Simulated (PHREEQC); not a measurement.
0.2 mol of Hydroxyapatite (Ca5(PO4)3OH) is brought to equilibrium with 1 kg of water holding 12 mmol/kgw Na2SO4, with rising amounts of (CH3)4NF, at 25 °C. Oxygen is held at 0.21 atm. CO2 from the air is kept out. Solids allowed: Hydroxyapatite, Gypsum, Fluorite. Others were left out.

Equilibrium calculation in PHREEQC: ion-association model, phreeqc.dat.

```json
[
 {"(CH3)4NF added (mol)": "0", "pH": "9.26", "dissolved Ca (mol/kgw)": "2.75e-5", "dissolved P (mol/kgw)": "1.65e-5", "Fluorite (mol)": "0", "F- (mol/kgw)": "0", "PO4-3 (mol/kgw)": "3.20e-8", "Ca+2 (mol/kgw)": "1.79e-5", "CaSO4 (mol/kgw)": "9.42e-6"},
 {"(CH3)4NF added (mol)": "0.0208", "pH": "10.66", "dissolved Ca (mol/kgw)": "1.76e-6", "dissolved P (mol/kgw)": "0.000451", "Fluorite (mol)": "0.000749", "F- (mol/kgw)": "0.0191", "PO4-3 (mol/kgw)": "2.58e-5", "Ca+2 (mol/kgw)": "2.32e-7", "CaSO4 (mol/kgw)": "9.51e-8"},
 {"(CH3)4NF added (mol)": "0.0417", "pH": "11.07", "dissolved Ca (mol/kgw)": "2.58e-6", "dissolved P (mol/kgw)": "0.00129", "Fluorite (mol)": "0.00215", "F- (mol/kgw)": "0.0371", "PO4-3 (mol/kgw)": "0.000199", "Ca+2 (mol/kgw)": "7.16e-8", "CaSO4 (mol/kgw)": "2.43e-8"},
 {"(CH3)4NF added (mol)": "0.0625", "pH": "11.30", "dissolved Ca (mol/kgw)": "3.41e-6", "dissolved P (mol/kgw)": "0.00249", "Fluorite (mol)": "0.00414", "F- (mol/kgw)": "0.0538", "PO4-3 (mol/kgw)": "0.000653", "Ca+2 (mol/kgw)": "3.85e-8", "CaSO4 (mol/kgw)": "1.11e-8"},
 {"(CH3)4NF added (mol)": "0.0833", "pH": "11.46", "dissolved Ca (mol/kgw)": "4.13e-6", "dissolved P (mol/kgw)": "0.00408", "Fluorite (mol)": "0.00679", "F- (mol/kgw)": "0.0692", "PO4-3 (mol/kgw)": "0.00149", "Ca+2 (mol/kgw)": "2.58e-8", "CaSO4 (mol/kgw)": "6.53e-9"},
 {"(CH3)4NF added (mol)": "0.104", "pH": "11.58", "dissolved Ca (mol/kgw)": "4.75e-6", "dissolved P (mol/kgw)": "0.00606", "Fluorite (mol)": "0.0101", "F- (mol/kgw)": "0.0832", "PO4-3 (mol/kgw)": "0.00277", "Ca+2 (mol/kgw)": "1.96e-8", "CaSO4 (mol/kgw)": "4.39e-9"},
 {"(CH3)4NF added (mol)": "0.125", "pH": "11.68", "dissolved Ca (mol/kgw)": "5.27e-6", "dissolved P (mol/kgw)": "0.00847", "Fluorite (mol)": "0.0141", "F- (mol/kgw)": "0.0961", "PO4-3 (mol/kgw)": "0.00455", "Ca+2 (mol/kgw)": "1.59e-8", "CaSO4 (mol/kgw)": "3.20e-9"},
 {"(CH3)4NF added (mol)": "0.146", "pH": "11.76", "dissolved Ca (mol/kgw)": "5.71e-6", "dissolved P (mol/kgw)": "0.0113", "Fluorite (mol)": "0.0188", "F- (mol/kgw)": "0.108", "PO4-3 (mol/kgw)": "0.00680", "Ca+2 (mol/kgw)": "1.37e-8", "CaSO4 (mol/kgw)": "2.49e-9"},
 {"(CH3)4NF added (mol)": "0.167", "pH": "11.83", "dissolved Ca (mol/kgw)": "6.08e-6", "dissolved P (mol/kgw)": "0.0144", "Fluorite (mol)": "0.0240", "F- (mol/kgw)": "0.118", "PO4-3 (mol/kgw)": "0.00948", "Ca+2 (mol/kgw)": "1.21e-8", "CaSO4 (mol/kgw)": "2.02e-9"},
 {"(CH3)4NF added (mol)": "0.188", "pH": "11.88", "dissolved Ca (mol/kgw)": "6.38e-6", "dissolved P (mol/kgw)": "0.0179", "Fluorite (mol)": "0.0298", "F- (mol/kgw)": "0.128", "PO4-3 (mol/kgw)": "0.0126", "Ca+2 (mol/kgw)": "1.11e-8", "CaSO4 (mol/kgw)": "1.69e-9"},
 {"(CH3)4NF added (mol)": "0.208", "pH": "11.93", "dissolved Ca (mol/kgw)": "6.62e-6", "dissolved P (mol/kgw)": "0.0214", "Fluorite (mol)": "0.0357", "F- (mol/kgw)": "0.136", "PO4-3 (mol/kgw)": "0.0158", "Ca+2 (mol/kgw)": "1.03e-8", "CaSO4 (mol/kgw)": "1.46e-9"},
 {"(CH3)4NF added (mol)": "0.229", "pH": "11.98", "dissolved Ca (mol/kgw)": "6.83e-6", "dissolved P (mol/kgw)": "0.0254", "Fluorite (mol)": "0.0423", "F- (mol/kgw)": "0.144", "PO4-3 (mol/kgw)": "0.0195", "Ca+2 (mol/kgw)": "9.69e-9", "CaSO4 (mol/kgw)": "1.28e-9"},
 {"(CH3)4NF added (mol)": "0.25", "pH": "12.02", "dissolved Ca (mol/kgw)": "7.01e-6", "dissolved P (mol/kgw)": "0.0296", "Fluorite (mol)": "0.0493", "F- (mol/kgw)": "0.151", "PO4-3 (mol/kgw)": "0.0235", "Ca+2 (mol/kgw)": "9.21e-9", "CaSO4 (mol/kgw)": "1.14e-9"}
]
```

Fluorite from (CH3)4NF added = 0.0208 mol (pH 10.66).

(CH3)4N+ isn't in the database: it is added as a free cation with an ion size of 4 Å.
